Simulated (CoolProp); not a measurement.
A single-stage vapour-compression cycle with the fluid: evaporating at 309.15 K (dew point), condensing at 359.15 K (bubble point), superheat 0 K, subcooling 5 K, compressor efficiency 0.9, no pressure losses. The same conditions are run with several fluids, on thermodynamics alone (safety and materials aside).

Model: reference Helmholtz-energy equation of state of each fluid (R1224YDZ: Akasaka 2023; R1234ze(E): Thol 2016; n-pentane: Thol 2019; vinyl chloride: Thol 2022; CF3OCH3 (HFE-143m): Akasaka 2012; 1,2-dichloroethane: Thol 2015), in CoolProp.

| fluid | cooling COP | pressure ratio | discharge temperature (K) | refrigerating effect (kJ/kg) | volumetric capacity (kJ/m³) |
|---|---|---|---|---|---|
| R1224YDZ | 4.32 | … | 359.2 | 103 | 1390 |
| R1234ze(E) | 3.73 | … | … | … | 3230 |
| n-pentane | 4.51 | … | 359.2 | 246 | 730 |
| vinyl chloride | 4.63 | 3.25 | … | 238 | … |
| CF3OCH3 (HFE-143m) | 3.66 | 3.21 | 363.2 | … | 3510 |
| 1,2-dichloroethane | 5.04 | 6.30 | 377.5 | 289 | 195 |

Question: Fill in the missing entries.

Answer: 
- R1224YDZ, pressure ratio: 3.95
- R1234ze(E), pressure ratio: 3.32
- R1234ze(E), discharge temperature (K): 360.9
- R1234ze(E), refrigerating effect (kJ/kg): 89.0
- n-pentane, pressure ratio: 4.23
- vinyl chloride, discharge temperature (K): 380.1
- vinyl chloride, volumetric capacity (kJ/m³): 3470
- CF3OCH3 (HFE-143m), refrigerating effect (kJ/kg): 93.3

The compression ends wet for: R1224YDZ; n-pentane.
